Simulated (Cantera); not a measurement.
## Reactions in the system B-F-N

Source: NASA polynomial tables (part measured, part estimated), evaluated in Cantera. Values are per mole of reaction as written; species without (g) are pure solids or liquids, kept so even where they would boil at 1 bar.

BF3(g) + N(g) → B + NF3(g)

| T (K) | ΔH° (kJ) | ΔS° (J/K) | ΔG° (kJ) | log10 K |
|---|---|---|---|---|
| 2775 | 608.0 | -103.3 | 894.5 | -16.84 |
| 2800 | 608.4 | -103.1 | 897.1 | -16.74 |
| 2825 | 608.8 | -103.0 | 899.7 | -16.63 |
| 2850 | 609.3 | -102.8 | 902.3 | -16.54 |
| 2875 | 609.7 | -102.7 | 904.8 | -16.44 |

2 B + 2 NF3(g) → N2(g) + 2 BF3(g)

```
T (K)  ΔH° (kJ)  ΔS° (J/K)  ΔG° (kJ)  log10 K
-----  --------  ---------  --------  -------
2775    -2179.9       71.2   -2377.4    44.75
2800    -2180.9       70.8   -2379.1    44.38
2825    -2181.8       70.5   -2380.9    44.02
2850    -2182.8       70.1   -2382.7    43.67
2875    -2183.8       69.8   -2384.4    43.32
```
